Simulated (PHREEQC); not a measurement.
PHREEQC input (ion-association model, phreeqc.dat):

```
SOLUTION 1
  temp 25
  units mmol/kgw
  pH 7 charge
  N(5) 18
  Cl 12.2
  Ca 6.1
  S(6) 6.4
  Mn(2) 6.4
END
```

Output (species under 1e-10 mol/kgw left out):

```
Initial solution 1.

-----------------------------Solution composition------------------------------

	Elements           Molality       Moles

	Ca                6.100e-03   6.100e-03
	Cl                1.220e-02   1.220e-02
	Mn(2)             6.400e-03   6.400e-03
	N(5)              1.800e-02   1.800e-02
	S(6)              6.400e-03   6.400e-03

----------------------------Description of solution----------------------------

                                       pH  =   1.871      Charge balance
                                       pe  =   4.000
    Specific Conductance (µS/cm,  25°C)  = 8085
                        Density (g/cm³)  =   0.99911
                               Volume (L)  =   1.00367
                        Activity of water  =   0.999
                 Ionic strength (mol/kgw)  =   5.213e-02
                       Mass of water (kg)  =   1.000e+00
                 Total alkalinity (eq/kg)  =  -1.800e-02
                       Temperature (°C)  =  25.00
                  Electrical balance (eq)  =   5.123e-13
 Percent error, 100*(Cat-|An|)/(Cat+|An|)  =   0.00
                               Iterations  =   9
                                  Total H  = 1.110304e+02
                                  Total O  = 5.558582e+01

----------------------------Distribution of species----------------------------

                                               Log       Log       Log    mole V
   Species          Molality    Activity  Molality  Activity     Gamma  cm³/mol

   H+              1.579e-02   1.345e-02    -1.802    -1.871    -0.070      0.00
   H2O             5.551e+01   9.989e-01     1.744    -0.000     0.000     18.07
Ca            6.100e-03
   Ca+2            5.434e-03   2.541e-03    -2.265    -2.595    -0.330    -17.61
   CaSO4           6.007e-04   6.079e-04    -3.221    -3.216     0.005      7.50
   CaHSO4+         6.564e-05   5.375e-05    -4.183    -4.270    -0.087     (0)
Cl            1.220e-02
   Cl-             1.207e-02   9.795e-03    -1.918    -2.009    -0.091     18.26
   MnCl+           1.303e-04   1.073e-04    -3.885    -3.970    -0.085     -2.96
   MnCl2           4.531e-07   4.586e-07    -6.344    -6.339     0.005     85.89
   MnCl3-          1.504e-09   1.237e-09    -8.823    -8.908    -0.085     43.66
Mn(2)         6.400e-03
   Mn+2            5.632e-03   2.688e-03    -2.249    -2.571    -0.321    -18.69
   MnSO4           6.354e-04   6.431e-04    -3.197    -3.192     0.005     22.54
   MnCl+           1.303e-04   1.073e-04    -3.885    -3.970    -0.085     -2.96
   Mn(NO3)2        2.210e-06   2.237e-06    -5.656    -5.650     0.005     41.04
   MnCl2           4.531e-07   4.586e-07    -6.344    -6.339     0.005     85.89
   MnCl3-          1.504e-09   1.237e-09    -8.823    -8.908    -0.085     43.66
N(5)          1.800e-02
   NO3-            1.800e-02   1.446e-02    -1.745    -1.840    -0.095     29.68
   Mn(NO3)2        2.210e-06   2.237e-06    -5.656    -5.650     0.005     41.04
S(6)          6.400e-03
   SO4-2           2.949e-03   1.346e-03    -2.530    -2.871    -0.341     15.25
   HSO4-           2.149e-03   1.760e-03    -2.668    -2.755    -0.087     40.46
   MnSO4           6.354e-04   6.431e-04    -3.197    -3.192     0.005     22.54
   CaSO4           6.007e-04   6.079e-04    -3.221    -3.216     0.005      7.50
   CaHSO4+         6.564e-05   5.375e-05    -4.183    -4.270    -0.087     (0)

------------------------------Saturation indices-------------------------------

  Phase               SI** log IAP   log K(298 K,   1 atm)

  Gypsum           -0.89     -5.47   -4.58  CaSO4:2H2O
  H2(g)           -11.79    -14.89   -3.10  H2
  H2O(g)           -1.50     -0.00    1.50  H2O
  Hausmannite     -45.77     15.26   61.03  Mn3O4
  Manganite       -18.30      7.04   25.34  MnOOH
  O2(g)           -59.70    -62.60   -2.89  O2
  Pyrochroite     -14.03      1.17   15.20  Mn(OH)2
  Pyrolusite      -28.47     12.91   41.38  MnO2:H2O

**For a gas, SI = log10(fugacity). Fugacity = pressure * phi / 1 atm.
  For ideal gases, phi = 1.
```

This is a speciation only: nothing precipitates in the calculation. Complexes and solids missing from the database can't appear. Rows of some solids may be left out of the saturation table. The pe isn't typed and stays at its default of 4, so the indices of metals, sulfur and redox gases mean little.
